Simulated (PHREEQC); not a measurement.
0.025 mol of Quartz (SiO2) reacts with 1 kg of water at 25 °C by the database's rate law, with 11 m² per mol, salt factor 1. Oxygen alone is held at its pressure in air (log pO2 = -0.68). No CO2 enters from the air. Nothing may precipitate in this run.

Base run: PHREEQC, ion-association model, phreeqc.dat. Each further column changes one thing. The table gives dissolved Si (mol/kgw).

| time (s) | base | surface area ten times larger | temperature from 25 to 40 °C |
|---|---|---|---|
| 1880000 | 1.05e-8 | 1.05e-7 | 5.96e-8 |
| 5620000 | 3.14e-8 | 3.14e-7 | 1.79e-7 |
| 1.12e7 | 6.28e-8 | 6.26e-7 | 3.57e-7 |
| 1.69e7 | 9.43e-8 | 9.38e-7 | 5.36e-7 |
| 2.06e7 | 1.15e-7 | 1.15e-6 | 6.54e-7 |
| 2.44e7 | 1.36e-7 | 1.35e-6 | 7.73e-7 |
| 3.00e7 | 1.68e-7 | 1.66e-6 | 9.51e-7 |

 Away from 25 °C the constants follow the database's enthalpies or fits; those with neither stay at their 25 °C values.
